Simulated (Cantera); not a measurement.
A perfectly stirred reactor is fed with 1.17 % C2H4, 1.46 % O2, 97.4 % N2, at 7.90 atm; it is held at 1050 K, and followed from long to short residence time.

Computed with Cantera and GRI-Mech 3.0 (53 species, 325 reactions). GRI-Mech 3.0 was tuned for natural gas; its chemistry of ethylene as a main component is partial and can be far from experiment.

One state of this run: x C2H4 = 0.00403; x O2 = 0.00186; x C2H2 = 8.45e-5; x CO2 = 0.00232; x CH2 = 1.03e-9; x H2O = 0.00937; x NO2 = 9.76e-12. x: mole fraction; the columns are a selection and need not sum to one.

Q: Which value of τ (s) does it belong to?
(A) 0.031
(B) 0.085
(C) 0.0042
(D) 0.051

A: D, 0.051
